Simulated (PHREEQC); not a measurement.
Predominance of Ca at 25 °C: total Ca 1e-05 mol/kgw, in an inert sodium salt; pH is set by adding NaOH or an inert acid, and the ionic strength runs from 0.0011 to 0.32 mol/kgw over the map. No CO2 enters from the air. The second axis is log10 of total P in mol/kgw; Ca is present as Ca, under 0.21 atm of O2. Solids allowed: Portlandite, Hydroxyapatite. Others were left out.  Each point names the form that holds most of the Ca.

The numbers come from PHREEQC with the ion-association model, wateq4f.dat.

```
log total P | pH from 1 to 9 in steps of 0.5
  -1.2 | 1  1  1  1  1  1  1  1  1  1  1  1  3  3  3  4  4
 -1.62 | 1  1  1  1  1  1  1  1  1  1  1  1  3  3  3  2  2
 -2.03 | 1  1  1  1  1  1  1  1  1  1  1  1  1  1  3  2  2
 -2.45 | 1  1  1  1  1  1  1  1  1  1  1  1  1  1  1  2  2
 -2.87 | 1  1  1  1  1  1  1  1  1  1  1  1  1  1  1  2  2
 -3.28 | 1  1  1  1  1  1  1  1  1  1  1  1  1  1  1  1  2
  -3.7 | 1  1  1  1  1  1  1  1  1  1  1  1  1  1  1  1  2
 -4.12 | 1  1  1  1  1  1  1  1  1  1  1  1  1  1  1  1  1
 -4.53 | 1  1  1  1  1  1  1  1  1  1  1  1  1  1  1  1  1
 -4.95 | 1  1  1  1  1  1  1  1  1  1  1  1  1  1  1  1  1
 -5.37 | 1  1  1  1  1  1  1  1  1  1  1  1  1  1  1  1  1
 -5.78 | 1  1  1  1  1  1  1  1  1  1  1  1  1  1  1  1  1
  -6.2 | 1  1  1  1  1  1  1  1  1  1  1  1  1  1  1  1  1
```

Key: 1 = Ca+2, 2 = Hydroxyapatite (solid), 3 = CaHPO4 (aq), 4 = CaPO4-.

Phases and species missing from the database can't appear, and slow reactions may keep a real system off this map. H3PO4, which wateq4f.dat lacks, is added to it with the constant of phreeqc.dat.
